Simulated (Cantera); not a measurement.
Cantera with NASA thermochemical tables; ideal gases at 1 bar, condensed phases pure. Values are per mole of reaction as written; species without (g) are pure solids or liquids, kept so even where they would boil at 1 bar.

BaO = Ba + O(g), with ΔH° = 797.3 kJ and ΔS° = 151.4 J/K at 300 K.

Problem. How far is the shortcut ΔG° ≈ ΔH°(300 K) − T·ΔS°(300 K) from the full temperature-dependent value at 998, 1148, 1298, 1448, 1598, 1748 K?

Solution. 
| T (K) | shortcut (kJ) | full (kJ) | difference (kJ) | difference in log10 K | condensed phases |
|---|---|---|---|---|---|
| 998 | 646.2 | 645.4 | 0.8 | -0.04 | BaO(s), Ba(s) |
| 1148 | 623.5 | 621.2 | 2.3 | -0.11 | BaO(s), Ba(l) |
| 1298 | 600.8 | 596.9 | 3.9 | -0.16 | BaO(s), Ba(l) |
| 1448 | 578.1 | 572.6 | 5.5 | -0.20 | BaO(s), Ba(l) |
| 1598 | 555.4 | 548.3 | 7.1 | -0.23 | BaO(s), Ba(l) |
| 1748 | 532.7 | 524.0 | 8.7 | -0.26 | BaO(s), Ba(l) |
The shortcut ignores heat capacities and the phase changes listed.
